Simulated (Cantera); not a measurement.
Feed: 1 mol Si, a varied amount of H2O, 8.1 mol H2, held at 10.0 Torr.

These are equilibrium values from Cantera (NASA tables, ideal gas, pure condensed phases), not measurements of a reactor. Candidate condensed phases: H2O, Si, SiO2; 18 gas species. The tables hold silica as quartz up to 1696 K and as liquid above; real silica turns to tridymite and cristobalite and melts near 1996 K. The numbers say what is thermodynamically allowed, not how fast it happens.

What condenses at these points (T in K, n(H2O) in mol): (1900, 2.4); (1650, 0.55); (1700, 0.55); (2000, 0.29); (1800, 0.29); (1900, 1)?


```
T (K)  n(H2O) in mol  condensed phases  Si condensed (%)
-----  -------------  ----------------  ----------------
1900             2.4              SiO2              81.3
1650            0.55                Si              45.0
1700            0.55                Si              44.9
2000            0.29                Si              67.8
1800            0.29                Si              70.7
1900               1          gas only               0.0
```
